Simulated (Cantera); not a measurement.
Input (Python, Cantera) and output of one run.

```python
import numpy as np
import cantera as ct

gas_names = """
    C CF CF2 CF3 CF4 CH CHF3 CH2 CH2F2 CH3 CH3F CH4 C2 C2F2 C2F4 C2H C2HF C2H2,acetylene C2H2,vinylidene
    C2H3,vinyl C2H4 C2H5 C2H6 C3 C3H3,propargyl C3H4,allene C3H4,propyne C3H4,cyclo- C3H5,allyl
    C3H6,propylene C3H6,cyclo- C3H7,n-propyl C3H7,i-propyl C3H8 C4 C4H2 C4H4,1,3-cyclo- C4H6,butadiene
    C4H6,2-butyne C4H6,cyclo- C4H8,1-butene C4H8,cis2-buten C4H8,tr2-butene C4H8,isobutene C4H8,cyclo-
    C4H9,n-butyl C4H9,i-butyl C4H9,s-butyl C4H9,t-butyl C4H10,isobutane C4H10,n-butane C5 C5H6,1,3cyclo-
    C5H8,cyclo- C5H10,1-pentene C5H10,cyclo- C5H11,pentyl C5H11,t-pentyl C5H12,n-pentane C5H12,i-pentane
    CH3C(CH3)2CH3 C6H2 C6H5,phenyl C6H6 C6H10,cyclo- C6H12,1-hexene C6H12,cyclo- C6H13,n-hexyl
    C7H7,benzyl C7H8 C7H14,1-heptene C7H15,n-heptyl C7H16,n-heptane C8H8,styrene C8H10,ethylbenz
    C8H16,1-octene C8H17,n-octyl C8H18,isooctane C8H18,n-octane C9H19,n-nonyl C10H8,naphthale
    C10H21,n-decyl C12H9,o-bipheny C12H10,bipheny F F2 H HF H2 H2F2 H3F3 H4F4 H5F5 H6F6 H7F7
""".split()
cond_names = """
    C(gr) C6H6(L) C7H8(L) C8H18(L),n-octa
""".split()


def load(file, names, dense=False):
    # The tables refer to 1 bar. Condensed volumes are neglected.
    table = {s.name: s for s in ct.Species.list_from_file(file)}
    out = []
    for n in names:
        d = dict(table[n].input_data)
        d["thermo"] = dict(d["thermo"], **{"reference-pressure": 1e5})
        if dense:
            d["equation-of-state"] = {"model": "constant-volume", "density": "1e6 g/cm^3"}
        out.append(ct.Species.from_dict(d))
    return out


gas = ct.Solution(thermo="ideal-gas", species=load("nasa_gas.yaml", gas_names))
cond = {s.name: ct.Solution(thermo="fixed-stoichiometry", species=[s], name=s.name)
        for s in load("nasa_condensed.yaml", cond_names, dense=True)}
atoms = {
    'CH3F': {'C': 1, 'H': 3, 'F': 1},
    'H2': {'H': 2},
}
top_T = {'C(gr)': 4500}  # K; cautious upper limits of use, not melting points


def equilibrate(T, P, feed):
    n = {}
    for name, mol in feed.items():
        for a, k in atoms[name].items():
            n[a] = n.get(a, 0.0) + k * mol
    gas.TPX = T, P, n
    mass = sum(n.values()) * gas.mean_molecular_weight
    gas.equilibrate("TP")
    valid = [c for c in cond.values() if c.min_temp <= T <= top_T.get(c.name, c.max_temp)]
    mix = ct.Mixture([(gas, mass / gas.mean_molecular_weight)] + [(c, 0.0) for c in valid])
    mix.T, mix.P = T, P
    mix.equilibrate("TP", solver="vcs", rtol=1e-11, max_steps=5000)
    return mix


results = []
feed = {'CH3F': 1, 'H2': 1.6}  # mol
T = 2600  # K
P = 440  # Pa
mix = equilibrate(T, P, feed)
results.append((T, P, feed, dict(zip(mix.species_names, mix.species_moles))))
print(gas.report(threshold=1e-06))
for i in range(1, mix.n_phases):
    print(f"{mix.phase(i).name:16s} {mix.phase_moles(i):12.5e} mol")
```

Output:

```
       temperature   2600 K
          pressure   440 Pa
           density   0.00012037 kg/m^3
  mean mol. weight   5.9137 kg/kmol
   phase of matter   gas

                          1 kg             1 kmol
                     ---------------   ---------------
          enthalpy        1.4476e+07        8.5608e+07  J
   internal energy        1.0821e+07         6.399e+07  J
           entropy             42105          2.49e+05  J/K
    Gibbs function       -9.4998e+07       -5.6179e+08  J
 heat capacity c_p            5185.5             30665  J/K
 heat capacity c_v            3779.5             22351  J/K

                      mass frac. Y      mole frac. X     chem. pot. / RT
                     ---------------   ---------------   ---------------
                 C        0.00028798        0.00014179           -3.3547
                CF         0.0001277        2.4354e-05           -35.053
                CH        1.2597e-05         5.722e-06             -16.7
               CH2        6.7208e-06        2.8335e-06           -30.046
               CH3        3.6936e-06        1.4528e-06           -43.391
                C2          0.000192        4.7266e-05           -6.7095
               C2H         0.0022103        0.00052221           -20.055
    C2H2,acetylene          0.028544          0.006483           -33.401
   C2H2,vinylidene        3.0785e-05        6.9919e-06           -33.401
                C3         0.0030668        0.00050332           -10.064
              C4H2        0.00036876        4.3563e-05            -40.11
                C5        2.3122e-05        2.2769e-06           -16.774
                 F         0.0017838        0.00055526           -31.698
                 H          0.062362           0.36587           -13.346
                HF           0.76469           0.22604           -45.044
                H2           0.13628           0.39976           -26.691
     [  +79 minor]        1.5414e-05        1.8957e-06

C(gr)             9.29412e-01 mol
```

These are equilibrium values from Cantera (NASA tables, ideal gas, pure condensed phases), not measurements of a reactor.
